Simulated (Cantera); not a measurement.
Standard-state values (1 bar) from the NASA 1993 polynomials, evaluated with Cantera. Values are per mole of reaction as written; species without (g) are pure solids or liquids, kept so even where they would boil at 1 bar. VO: taken at fixed stoichiometry.

4 VO + 2 OH(g) → H2(g) + 2 V2O3

```tsv
T (K)	ΔH° (kJ)	ΔS° (J/K)	ΔG° (kJ)	log10 K
675	…	…	…	…
875	-784.6	-188.8	-619.4	36.97
1075	-784.0	-188.2	-581.7	28.26
1275	…	…	…	…
1475	…	…	…	…
```

Question: Fill in the missing entries.

Answer: 
- 675, ΔH° (kJ): -786.1
- 675, ΔS° (J/K): -190.8
- 675, ΔG° (kJ): -657.3
- 675, log10 K: 50.87
- 1275, ΔH° (kJ): -783.8
- 1275, ΔS° (J/K): -188.0
- 1275, ΔG° (kJ): -544.1
- 1275, log10 K: 22.29
- 1475, ΔH° (kJ): -783.9
- 1475, ΔS° (J/K): -188.1
- 1475, ΔG° (kJ): -506.5
- 1475, log10 K: 17.94
